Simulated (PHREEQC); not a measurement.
Part of a PHREEQC output (ion-association model, phreeqc.dat) (species under 1e-09 mol/kgw left out):

```
Initial solution 1.

-----------------------------Solution composition------------------------------

	Elements           Molality       Moles

	C(4)              2.881e-02   2.881e-02  Equilibrium with CO2(g)
	Cl                1.650e-01   1.650e-01
	Fe(3)             5.500e-02   5.500e-02
	Mg                8.400e-03   8.400e-03
	Na                5.600e-01   5.600e-01
	S(6)              2.884e-01   2.884e-01

----------------------------Description of solution----------------------------

                                       pH  =   2.995      Charge balance
                                       pe  =   4.000
    Specific Conductance (µS/cm,  25°C)  = 37303
                        Density (g/cm³)  =   1.03968
                               Volume (L)  =   1.01095
                        Activity of water  =   0.984
                 Ionic strength (mol/kgw)  =   7.080e-01
                       Mass of water (kg)  =   1.000e+00
                 Total alkalinity (eq/kg)  =  -1.100e-01
                       Total CO2 (mol/kg)  =   2.881e-02
                       Temperature (°C)  =  25.00
                  Electrical balance (eq)  =  -3.253e-14
 Percent error, 100*(Cat-|An|)/(Cat+|An|)  =  -0.00
                               Iterations  =  20
                                  Total H  = 1.110223e+02
                                  Total O  = 5.672239e+01

----------------------------Distribution of species----------------------------

                                               Log       Log       Log    mole V
   Species          Molality    Activity  Molality  Activity     Gamma  cm³/mol

   H+              1.344e-03   1.012e-03    -2.872    -2.995    -0.123      0.00
   H2O             5.551e+01   9.836e-01     1.744    -0.007     0.000     18.07
C(4)          2.881e-02
   CO2             2.875e-02   3.384e-02    -1.541    -1.471     0.071     34.43
   HCO3-           2.174e-05   1.462e-05    -4.663    -4.835    -0.172     27.08
   (CO2)2          1.786e-05   2.102e-05    -4.748    -4.677     0.071     68.87
   NaHCO3          2.465e-06   2.902e-06    -5.608    -5.537     0.071      1.80
   MgHCO3+         2.649e-07   1.657e-07    -6.577    -6.781    -0.204      5.82
Cl            1.650e-01
   Cl-             1.635e-01   1.026e-01    -0.787    -0.989    -0.202     18.81
   FeCl+2          1.198e-03   2.279e-04    -2.922    -3.642    -0.721     (0)
   FeCl2+          1.582e-04   1.045e-04    -3.801    -3.981    -0.180     (0)
   FeCl3           9.111e-07   1.072e-06    -6.040    -5.970     0.071     (0)
Fe(3)         5.500e-02
   FeSO4+          3.195e-02   2.110e-02    -1.496    -1.676    -0.180     (0)
   Fe(SO4)2-       1.610e-02   1.208e-02    -1.793    -1.918    -0.125     (0)
   FeOH+2          2.424e-03   4.613e-04    -2.615    -3.336    -0.721     (0)
   FeCl+2          1.198e-03   2.279e-04    -2.922    -3.642    -0.721     (0)
   Fe+3            9.417e-04   7.353e-05    -3.026    -4.134    -1.107     (0)
   Fe2(OH)2+4      5.670e-04   5.727e-06    -3.246    -5.242    -1.996     (0)
   Fe3(OH)4+5      2.331e-04   1.776e-07    -3.632    -6.751    -3.118     (0)
   Fe(OH)2+        2.206e-04   1.484e-04    -3.656    -3.829    -0.172     (0)
   FeHSO4+2        1.804e-04   5.719e-05    -3.744    -4.243    -0.499     (0)
   FeCl2+          1.582e-04   1.045e-04    -3.801    -3.981    -0.180     (0)
   FeCl3           9.111e-07   1.072e-06    -6.040    -5.970     0.071     (0)
   Fe(OH)3         1.578e-08   1.858e-08    -7.802    -7.731     0.071     (0)
Mg            8.400e-03
   MgSO4           5.046e-03   5.940e-03    -2.297    -2.226     0.071      5.84
   Mg+2            3.354e-03   9.682e-04    -2.474    -3.014    -0.540    -20.39
   MgHCO3+         2.649e-07   1.657e-07    -6.577    -6.781    -0.204      5.82
Na            5.600e-01
   Na+             4.912e-01   3.529e-01    -0.309    -0.452    -0.144     -0.48
   NaSO4-          6.880e-02   4.628e-02    -1.162    -1.335    -0.172     21.41
   NaHCO3          2.465e-06   2.902e-06    -5.608    -5.537     0.071      1.80
S(6)          2.884e-01
   SO4-2           1.468e-01   2.617e-02    -0.833    -1.582    -0.749     17.57
   NaSO4-          6.880e-02   4.628e-02    -1.162    -1.335    -0.172     21.41
   FeSO4+          3.195e-02   2.110e-02    -1.496    -1.676    -0.180     (0)
   Fe(SO4)2-       1.610e-02   1.208e-02    -1.793    -1.918    -0.125     (0)
   MgSO4           5.046e-03   5.940e-03    -2.297    -2.226     0.071      5.84
   HSO4-           3.432e-03   2.575e-03    -2.464    -2.589    -0.125     40.98
   FeHSO4+2        1.804e-04   5.719e-05    -3.744    -4.243    -0.499     (0)

------------------------------Saturation indices-------------------------------

  Phase               SI** log IAP   log K(298 K,   1 atm)

  CO2(g)           -0.00     -1.47   -1.47  CO2	 Pressure   1.0 atm, phi 0.994
  Fe(OH)3(a)       -0.06      4.83    4.89  Fe(OH)3
  Goethite          5.84      4.84   -1.00  FeOOH
  H2(g)           -14.04    -17.14   -3.10  H2
  H2O(g)           -1.51     -0.01    1.50  H2O
  Halite           -3.01     -1.44    1.57  NaCl
  Hematite         13.69      9.68   -4.01  Fe2O3
  O2(g)           -55.22    -58.12   -2.89  O2

**For a gas, SI = log10(fugacity). Fugacity = pressure * phi / 1 atm.
  For ideal gases, phi = 1.
```

What share of the Mg does its main species hold, and what mean charge does dissolved Mg carry?

MgSO4 holds 60 % of the Mg; over all its species the charge per Mg is 0.80.

Precipitation was switched off in this run. Saturation is exceeded, for instance for Hematite (slow to form), Goethite (slow to form); the values hold only as long as no solid forms. The ionic strength is past about 0.7 mol/kgw, beyond the range of this activity model, so the values are rough. Rows of some solids may be left out of the saturation table. The pe isn't typed and stays at its default of 4, so the indices of metals, sulfur and redox gases mean little. The printed conductance leaves out ions that have no diffusion coefficient in the database.
